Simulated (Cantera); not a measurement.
**Stirred combustor or abatement burner**

A perfectly stirred reactor is fed with C2H6 : O2 : N2 = 1 : 3.5 : 13.2 (molar parts), equivalence ratio 1.0, at 750 Torr; it is adiabatic with a 800 K inlet, and is followed from long to short residence time, starting on the burning branch (τ in s: 0.099, 0.047, 0.022, 0.011, 0.005, 0.0024, 0.0011, 0.00053, 0.00025, 0.00012, 5.7e-05).

Cantera simulation using GRI-Mech 3.0 (53 species, 325 reactions); the numbers are that mechanism's predictions, not measurements.

```json
[
 {"τ (s)": "0.099", "T (K)": "2474", "x C2H6": "7.44e-8", "x O2": "0.0122", "x HCO": "2.99e-8", "x CH3": "5.65e-7", "x CO": "0.0256"},
 {"τ (s)": "0.047", "T (K)": "2469", "x C2H6": "1.56e-7", "x O2": "0.0126", "x HCO": "5.46e-8", "x CH3": "1.13e-6", "x CO": "0.0261"},
 {"τ (s)": "0.022", "T (K)": "2458", "x C2H6": "3.33e-7", "x O2": "0.0135", "x HCO": "1.07e-7", "x CH3": "2.20e-6", "x CO": "0.0269"},
 {"τ (s)": "0.011", "T (K)": "2440", "x C2H6": "6.63e-7", "x O2": "0.0146", "x HCO": "2.04e-7", "x CH3": "3.85e-6", "x CO": "0.0282"},
 {"τ (s)": "0.0050", "T (K)": "2405", "x C2H6": "1.45e-6", "x O2": "0.0165", "x HCO": "4.29e-7", "x CH3": "6.88e-6", "x CO": "0.0306"},
 {"τ (s)": "0.0024", "T (K)": "2360", "x C2H6": "2.97e-6", "x O2": "0.0186", "x HCO": "8.58e-7", "x CH3": "1.15e-5", "x CO": "0.0334"},
 {"τ (s)": "0.0011", "T (K)": "2302", "x C2H6": "6.31e-6", "x O2": "0.0210", "x HCO": "1.80e-6", "x CH3": "2.04e-5", "x CO": "0.0366"},
 {"τ (s)": "0.00053", "T (K)": "2245", "x C2H6": "1.27e-5", "x O2": "0.0233", "x HCO": "3.61e-6", "x CH3": "3.61e-5", "x CO": "0.0396"},
 {"τ (s)": "0.00025", "T (K)": "2188", "x C2H6": "2.67e-5", "x O2": "0.0258", "x HCO": "7.45e-6", "x CH3": "6.88e-5", "x CO": "0.0428"},
 {"τ (s)": "0.00012", "T (K)": "2136", "x C2H6": "5.75e-5", "x O2": "0.0290", "x HCO": "1.54e-5", "x CH3": "0.000138", "x CO": "0.0466"},
 {"τ (s)": "5.7e-5", "T (K)": "2078", "x C2H6": "0.000140", "x O2": "0.0345", "x HCO": "3.31e-5", "x CH3": "0.000313", "x CO": "0.0531"}
]
```
x: mole fraction; the columns are a selection and need not sum to one.
